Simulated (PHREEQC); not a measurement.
# Reverse-osmosis reject

Model water analysis in mg/kgw, 15 °C, pH 7.68: Na 1300; K 206; Ca 71.8; Mg 223; Cl 2440; S(6) as SO4 536; Alkalinity as HCO3 1.67; Ba 1.81.

Valence states are taken as typed.

The numbers come from PHREEQC with the Pitzer model, pitzer.dat.

This is a speciation only: nothing precipitates in the calculation.

### Question
Estimate the specific conductance, charge-balance error, osmotic coefficient.

### Answer
specific conductance 6680 µS/cm; charge-balance error 2.3 %; osmotic coefficient 0.908.

### Question
In which forms is C present?

### Answer
HCO3- 95 %, CO2 4.2 % of the C.

The solution is supersaturated, for example in Barite, so a real one may precipitate; this is no full list. Species that the database lacks are ignored.
